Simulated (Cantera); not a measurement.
A closed system holds: 1 mol SiC, 0.42 mol CO2, 58 mol N2, at 0.100 bar.

Cantera equilibrium calculation (NASA polynomials, part measured and part estimated; ideal gas, pure solids and liquids). Candidate condensed phases: C, Si, SiC, SiO2, Si2N2O, Si3N4; 34 gas species. N2 is the only nitrogen source here; it is nearly inert below about 1500 K, so the nitride shown seldom forms there in practice. Mutual solubility and eutectic melting of coexisting phases are not modelled. The numbers say what is thermodynamically allowed, not how fast it happens.

### Question
Which condensed phases are stable at each of these points (T (K)): 1000, 1100, 1200, 1300, 1400, 1500, 1600, 1700, 1800, 1900?

### Answer
```
T (K)                          condensed phases  Si condensed (%)
-----  ----------------------------------------  ----------------
1000   C(graphite) + SiO2(β-quartz) + Si2N2O(s)             100.0
1100                    C(graphite) + Si2N2O(s)             100.0
1200                    C(graphite) + Si2N2O(s)             100.0
1300                    C(graphite) + Si2N2O(s)             100.0
1400                    C(graphite) + Si2N2O(s)             100.0
1500                    C(graphite) + Si2N2O(s)             100.0
1600           C(graphite) + SiC(s) + Si2N2O(s)              99.9
1700                         SiC(s) + Si2N2O(s)              98.4
1800                         SiC(s) + Si2N2O(s)              87.7
1900                                     SiC(s)              78.9
```

At 1000 K the condensed part is C(graphite) + SiO2(β-quartz) + Si2N2O(s). From 1100 K to 1500 K the condensed part is C(graphite) + Si2N2O(s). At 1600 K the condensed part is C(graphite) + SiC(s) + Si2N2O(s). From 1700 K to 1800 K the condensed part is SiC(s) + Si2N2O(s). At 1900 K the condensed part is SiC(s).
